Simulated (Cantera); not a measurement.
Cantera with NASA thermochemical tables; ideal gases at 1 bar, condensed phases pure. Values are per mole of reaction as written; species without (g) are pure solids or liquids, kept so even where they would boil at 1 bar.

Q: Between 1150 and 1550 K, where is each reaction favourable under standard conditions?
- 5 O2(g) + 4 CrN = 4 NO(g) + 2 Cr2O3

A: 
- 5 O2(g) + 4 CrN = 4 NO(g) + 2 Cr2O3: ΔG° is -1240 kJ at 1150 K and -1174 kJ at 1550 K; it stays negative (K > 1). ΔH° is -1433 kJ and ΔS° -167 J/K at 1550 K.
